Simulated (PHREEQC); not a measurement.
Part of a PHREEQC output (ion-association model, wateq4f.dat) (species under 1e-09 mol/kgw left out):

```
Initial solution 1.

-----------------------------Solution composition------------------------------

	Elements           Molality       Moles

	F                 2.816e-03   2.816e-03
	N(-3)             1.400e-03   1.400e-03
	S(6)              3.200e-06   3.200e-06
	Si                5.000e-09   5.000e-09

----------------------------Description of solution----------------------------

                                       pH  =   3.346      Charge balance
                                       pe  =   4.000
                        Activity of water  =   1.000
                 Ionic strength (mol/kgw)  =   1.874e-03
                       Mass of water (kg)  =   1.000e+00
                 Total alkalinity (eq/kg)  =  -1.422e-03
                       Temperature (°C)  =  11.00
                  Electrical balance (eq)  =   1.232e-19
 Percent error, 100*(Cat-|An|)/(Cat+|An|)  =   0.00
                               Iterations  =  14
                                  Total H  = 1.110195e+02
                                  Total O  = 5.550623e+01

----------------------------Distribution of species----------------------------

                                               Log       Log       Log    mole V
   Species          Molality    Activity  Molality  Activity     Gamma  cm³/mol

   H+              4.710e-04   4.507e-04    -3.327    -3.346    -0.019      0.00
   H2O             5.551e+01   9.999e-01     1.744    -0.000     0.000     18.02
F             2.816e-03
   F-              1.859e-03   1.773e-03    -2.731    -2.751    -0.021     (0)
   HF              9.380e-04   9.384e-04    -3.028    -3.028     0.000     (0)
   HF2-            5.854e-06   5.583e-06    -5.233    -5.253    -0.021     (0)
   H2F2            3.740e-06   3.741e-06    -5.427    -5.427     0.000     (0)
   SiF6-2          4.501e-09   3.739e-09    -8.347    -8.427    -0.081     (0)
N(-3)         1.400e-03
   NH4+            1.400e-03   1.336e-03    -2.854    -2.874    -0.020     (0)
   NH4SO4-         4.590e-08   4.381e-08    -7.338    -7.358    -0.020     (0)
S(6)          3.200e-06
   SO4-2           3.066e-06   2.546e-06    -5.513    -5.594    -0.081     (0)
   HSO4-           8.775e-08   8.374e-08    -7.057    -7.077    -0.020     (0)
   NH4SO4-         4.590e-08   4.381e-08    -7.338    -7.358    -0.020     (0)
Si            5.000e-09
   SiF6-2          4.501e-09   3.739e-09    -8.347    -8.427    -0.081     (0)

------------------------------Saturation indices-------------------------------

  Phase               SI** log IAP   log K(284 K,   1 atm)

  Chalcedony       -5.58     -9.30   -3.72  SiO2
  Cristobalite     -5.52     -9.30   -3.79  SiO2
  H2(g)           -14.69    -17.78   -3.09  H2
  H2O(g)           -1.89     -0.00    1.89  H2O
  NH3(g)          -11.29     -9.22    2.07  NH3
  O2(g)           -58.79    -61.56   -2.78  O2
  Quartz           -5.11     -9.30   -4.20  SiO2
  Silicagel        -6.12     -9.30   -3.18  SiO2
  SiO2(a)          -6.47     -9.30   -2.83  SiO2

**For a gas, SI = log10(fugacity). Fugacity = pressure * phi / 1 atm.
  For ideal gases, phi = 1.
```

Task: What share of the S does its main species hold, and what mean charge does dissolved S carry?

Result: SO4-2 holds 96 % of the S; over all its species the charge per S is -1.96.

No solid was allowed to form. At this temperature some constants are extrapolated from 25 °C, and those without enthalpy data are left unchanged. SiF6-2 is the database's only silicon fluoride. Rows of some solids may be left out of the saturation table. The pe isn't typed and stays at its default of 4, so the indices of metals, sulfur and redox gases mean little. Solids whose constants lack an enthalpy keep their 25 °C log K in the table.
